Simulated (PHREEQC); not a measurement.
PHREEQC input (ion-association model, phreeqc.dat):

```
SOLUTION 1
  temp 70
  units mol/kgw
  pH 7 charge
  Cl 2.78
  Li 2.3
  Mn(2) 0.24
END
```

Output:

```
Initial solution 1.

-----------------------------Solution composition------------------------------

	Elements           Molality       Moles

	Cl                2.780e+00   2.780e+00
	Li                2.300e+00   2.300e+00
	Mn(2)             2.400e-01   2.400e-01

----------------------------Description of solution----------------------------

                                       pH  =   5.546      Charge balance
                                       pe  =   4.000
    Specific Conductance (µS/cm,  70°C)  = 287168
                        Density (g/cm³)  =   1.05084
                               Volume (L)  =   1.07314
                        Activity of water  =   0.914
                 Ionic strength (mol/kgw)  =   2.651e+00
                       Mass of water (kg)  =   1.000e+00
                 Total alkalinity (eq/kg)  =   6.693e-15
                       Temperature (°C)  =  70.00
                  Electrical balance (eq)  =   8.356e-11
 Percent error, 100*(Cat-|An|)/(Cat+|An|)  =   0.00
                               Iterations  =   9
                                  Total H  = 1.110124e+02
                                  Total O  = 5.550622e+01

----------------------------Distribution of species----------------------------

                                               Log       Log       Log    mole V
   Species          Molality    Activity  Molality  Activity     Gamma  cm³/mol

   H+              4.049e-06   2.845e-06    -5.393    -5.546    -0.153      0.00
   OH-             1.063e-07   5.188e-08    -6.973    -7.285    -0.312      0.97
   H2O             5.551e+01   9.136e-01     1.744    -0.039     0.000     18.43
Cl            2.780e+00
   Cl-             2.545e+00   1.401e+00     0.406     0.147    -0.259     19.67
   MnCl+           1.126e-01   6.433e-02    -0.948    -1.192    -0.243      1.70
   MnCl3-          2.659e-02   1.519e-02    -1.575    -1.818    -0.243     54.10
   MnCl2           2.138e-02   3.936e-02    -1.670    -1.405     0.265     52.32
H(0)          4.217e-23
   H2              2.108e-23   3.882e-23   -22.676   -22.411     0.265     28.58
Li            2.300e+00
   Li+             2.300e+00   1.412e+00     0.362     0.150    -0.212     -0.53
Mn(2)         2.400e-01
   MnCl+           1.126e-01   6.433e-02    -0.948    -1.192    -0.243      1.70
   Mn+2            7.943e-02   1.127e-02    -1.100    -1.948    -0.848    -15.18
   MnCl3-          2.659e-02   1.519e-02    -1.575    -1.818    -0.243     54.10
   MnCl2           2.138e-02   3.936e-02    -1.670    -1.405     0.265     52.32
   MnOH+           3.943e-06   2.253e-06    -5.404    -5.647    -0.243     (0)
   Mn(OH)3-        1.035e-20   5.914e-21   -19.985   -20.228    -0.243     (0)
O(0)          1.041e-35
   O2              5.205e-36   9.584e-36   -35.284   -35.018     0.265     32.79

------------------------------Saturation indices-------------------------------

  Phase               SI** log IAP   log K(343 K,   1 atm)

  H2(g)           -19.27    -22.41   -3.14  H2
  H2O(g)           -0.55     -0.04    0.51  H2O
  Hausmannite      -4.99     46.37   51.36  Mn3O4
  Manganite        -6.73     18.61   25.34  MnOOH
  O2(g)           -31.93    -35.02   -3.09  O2
  Pyrochroite      -6.13      9.07   15.20  Mn(OH)2
  Pyrolusite       -7.00     28.12   35.12  MnO2:H2O

**For a gas, SI = log10(fugacity). Fugacity = pressure * phi / 1 atm.
  For ideal gases, phi = 1.
```

No solid was allowed to form. Caution: at this ionic strength the ion-association model is outside its range; a Pitzer model would be the better tool where its parameters exist. Complexes and solids missing from the database can't appear. At this temperature some constants are extrapolated from 25 °C, and those without enthalpy data are left unchanged. Rows of some solids may be left out of the saturation table. The pe isn't typed and stays at its default of 4, so the indices of metals, sulfur and redox gases mean little. The printed conductance leaves out ions that have no diffusion coefficient in the database. Solids whose constants lack an enthalpy keep their 25 °C log K in the table.
